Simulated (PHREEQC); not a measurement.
**Alkaline etch or developer: speciation**

A solution holds 6.7 mmol/kgw NH3, 0.019 mmol/kgw NaAlO2 and 24 mmol/kgw Na2CO3, at 25 °C. Closed to the air; pH follows from the charge balance.

The numbers come from PHREEQC with the ion-association model, phreeqc.dat.

Task: Give the saturation index SI = log(IAP/K) of Gibbsite (Al(OH)3), Al(OH)3(a) (Al(OH)3), before anything precipitates. Which could form?

Result: Gibbsite -1.37; Al(OH)3(a) -4.06. All of them are undersaturated. (pH 11.11.)
